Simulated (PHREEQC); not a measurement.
Dissolve 0.2 mol Fe(NO3)3 per kg of water at 20 °C. It is in equilibrium with CO2 at log p = -3.4 (atm). Otherwise closed; pH follows from the charge balance.

Model: ion-association model, wateq4f.dat, run in PHREEQC.

Give the saturation index SI = log(IAP/K) of Fe(OH)3(a) (Fe(OH)3), Goethite (FeOOH), Hematite (Fe2O3), before anything precipitates. Which could form?

Fe(OH)3(a) -1.80; Goethite +3.91; Hematite +9.82. Supersaturated: Goethite, Hematite. (pH 1.68.)

The ionic strength is past about 0.7 mol/kgw, beyond the range of this activity model, so the values are rough.

A positive SI says that a solid can form, not how fast.
